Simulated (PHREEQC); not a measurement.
PHREEQC input (ion-association model, wateq4f.dat):

```
SOLUTION 1
  temp 25
  units mol/kgw
  pH 7 charge
  Cl 1.27
  N(-3) 1
  B 0.00144
  Na 0.00072
  Li 0.27
END
```

Output (species under 1e-08 mol/kgw left out):

```
Initial solution 1.

-----------------------------Solution composition------------------------------

	Elements           Molality       Moles

	B                 1.440e-03   1.440e-03
	Cl                1.270e+00   1.270e+00
	Li                2.700e-01   2.700e-01
	N(-3)             1.000e+00   1.000e+00
	Na                7.200e-04   7.200e-04

----------------------------Description of solution----------------------------

                                       pH  =   6.176      Charge balance
                                       pe  =   4.000
                        Activity of water  =   0.957
                 Ionic strength (mol/kgw)  =   1.270e+00
                       Mass of water (kg)  =   1.000e+00
                 Total alkalinity (eq/kg)  =   7.200e-04
                       Temperature (°C)  =  25.00
                  Electrical balance (eq)  =  -2.762e-16
 Percent error, 100*(Cat-|An|)/(Cat+|An|)  =  -0.00
                               Iterations  =   6
                                  Total H  = 1.150160e+02
                                  Total O  = 5.551054e+01

----------------------------Distribution of species----------------------------

                                               Log       Log       Log    mole V
   Species          Molality    Activity  Molality  Activity     Gamma  cm³/mol

   H+              9.044e-07   6.663e-07    -6.044    -6.176    -0.133      0.00
   OH-             2.558e-08   1.437e-08    -7.592    -7.842    -0.250     (0)
   H2O             5.551e+01   9.568e-01     1.744    -0.019     0.000     18.07
B             1.440e-03
   H3BO3           1.437e-03   1.925e-03    -2.843    -2.716     0.127     (0)
   H2BO3-          3.305e-06   1.662e-06    -5.481    -5.779    -0.299     (0)
Cl            1.270e+00
   Cl-             1.270e+00   7.456e-01     0.104    -0.128    -0.231     (0)
Li            2.700e-01
   Li+             2.700e-01   1.790e-01    -0.569    -0.747    -0.178     (0)
N(-3)         1.000e+00
   NH4+            9.993e-01   8.390e-01    -0.000    -0.076    -0.076     (0)
   NH3             7.176e-04   7.176e-04    -3.144    -3.144     0.000     (0)
Na            7.200e-04
   Na+             7.200e-04   5.259e-04    -3.143    -3.279    -0.136     (0)

------------------------------Saturation indices-------------------------------

  Phase               SI** log IAP   log K(298 K,   1 atm)

  H2(g)           -20.35    -23.50   -3.15  H2
  H2O(g)           -1.53     -0.02    1.51  H2O
  Halite           -4.99     -3.41    1.58  NaCl
  NH3(g)           -4.91     -3.14    1.77  NH3
  O2(g)           -42.52    -45.41   -2.89  O2

**For a gas, SI = log10(fugacity). Fugacity = pressure * phi / 1 atm.
  For ideal gases, phi = 1.
```

Precipitation was switched off in this run. Ionic strength above about 0.7 mol/kgw puts this run outside the model's range. Species that the database lacks are ignored. Rows of some solids may be left out of the saturation table. The pe isn't typed and stays at its default of 4, so the indices of metals, sulfur and redox gases mean little.
